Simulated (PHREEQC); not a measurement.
## Polishing slurry liquid (model solution)

Dissolve 120 mmol/kgw HNO3, 53 mmol/kgw Al(NO3)3 and 0.98 mmol/kgw CuSO4 at 55 °C. Closed to the air; pH follows from the charge balance.

Model: ion-association model, wateq4f.dat, run in PHREEQC.

### Question
Give the saturation index SI = log(IAP/K) of Gibbsite (Al(OH)3), Chalcanthite (CuSO4:5H2O), Boehmite (AlOOH), before anything precipitates. Which could form?

### Answer
Gibbsite -5.82; Chalcanthite -5.91; Boehmite -5.93. All of them are undersaturated. (pH 1.04.)

Constants without temperature data keep their 25 °C values here.
